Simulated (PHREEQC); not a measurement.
Synthetic water in mg/L, 5 °C, pH 8.16, pe 8.3:

```tsv
constituent	mg/L
Na	12.8
K	0.945
Ca	35.8
Mg	9.18
Cl	7.4
S(6) as SO4	100
Alkalinity as HCO3	54.9
Si as SiO2	1.42
```

Valence states are taken as typed.

All values are PHREEQC results (ion-association model, phreeqc.dat), not measurements.

Problem. Give the saturation index SI = log(IAP/K) of Quartz (SiO2), SiO2(a) (SiO2), before anything precipitates. Which could form?

Solution. Quartz -0.33; SiO2(a) -1.74. All of them are undersaturated. (pH 8.16.)

At this temperature some constants are extrapolated from 25 °C, and those without enthalpy data are left unchanged.
